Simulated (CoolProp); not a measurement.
A single-stage vapour-compression cycle with the fluid: evaporating at 230.15 K (dew point), condensing at 300.15 K (bubble point), superheat 8 K, subcooling 2 K, compressor efficiency 0.75, no pressure losses. The same conditions are run with several fluids, on thermodynamics alone (safety and materials aside).

Values from CoolProp's reference Helmholtz-energy equation of state of each fluid (isobutene: Lemmon 2005; propane: Lemmon 2009; trans-2-butene: Lemmon 2005; 1-butene: Lemmon 2005; R152A: Outcalt 1996; C3F8 (R218): Lemmon 2006).

Question: Rank isobutene, propane, trans-2-butene, 1-butene, R152A, C3F8 (R218) by cooling COP, highest first.

Answer: trans-2-butene (1.92), 1-butene (1.90), isobutene (1.89), R152A (1.88), propane (1.79), C3F8 (R218) (1.24)

| fluid | pressure ratio | discharge temperature (K) | refrigerating effect (kJ/kg) | volumetric capacity (kJ/m³) |
|---|---|---|---|---|
| isobutene | 16.9 | 340.3 | 283 | 155 |
| propane | 10.3 | 342.3 | 271 | 608 |
| trans-2-butene | 19.1 | 345.5 | 305 | 114 |
| 1-butene | 17.0 | 344.7 | 288 | 153 |
| R152A | 15.7 | 369.4 | 239 | 329 |
| C3F8 (R218) | 12.1 | 300.2 | 41.5 | 310 |

The compression ends wet for: C3F8 (R218).
